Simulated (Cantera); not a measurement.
Source: NASA polynomial tables (part measured, part estimated), evaluated in Cantera. Values are per mole of reaction as written; species without (g) are pure solids or liquids, kept so even where they would boil at 1 bar.

Problem. Between 300 and 973 K, where is each reaction favourable under standard conditions?
- 2 HCl(g) + TiCl2 = TiCl4(g) + H2(g)
- TiCl4(g) + 2 H(g) = TiCl2 + 2 HCl(g)
- Cl2(g) + 2 TiCl3 = 2 TiCl4(g)

Solution. 
- 2 HCl(g) + TiCl2 = TiCl4(g) + H2(g): ΔG° is -70 kJ at 300 K and -85 kJ at 973 K; it stays negative (K > 1). ΔH° is -67 kJ and ΔS° 19 J/K at 973 K.
- TiCl4(g) + 2 H(g) = TiCl2 + 2 HCl(g): ΔG° is -336 kJ at 300 K and -249 kJ at 973 K; it stays negative (K > 1). ΔH° is -378 kJ and ΔS° -132 J/K at 973 K.
- Cl2(g) + 2 TiCl3 = 2 TiCl4(g): ΔG° is -145 kJ at 300 K and -269 kJ at 973 K; it stays negative (K > 1). ΔH° is -105 kJ and ΔS° 168 J/K at 973 K.
